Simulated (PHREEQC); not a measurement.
Ultrapure water in contact with air or piping: an equilibrium model

A made-up water analysis in mg/kgw, 25 °C, pH 6.2, pe -1.7: Na 0.0487; K 0.00698; Ca 0.0335; Mg 0.0323; Cl 0.0176; S(6) as SO4 0.0821; Alkalinity as HCO3 0.263; B 0.00217; Si as SiO2 0.00224.

Valence states are taken as typed.

Equilibrium calculation in PHREEQC: ion-association model, wateq4f.dat.

### Question
Give the saturation index SI = log(IAP/K) of Quartz (SiO2), SiO2(a) (SiO2), Chalcedony (SiO2), before anything precipitates. Which could form?

### Answer
Quartz -3.45; SiO2(a) -4.72; Chalcedony -3.88. All of them are undersaturated. (pH 6.20.)
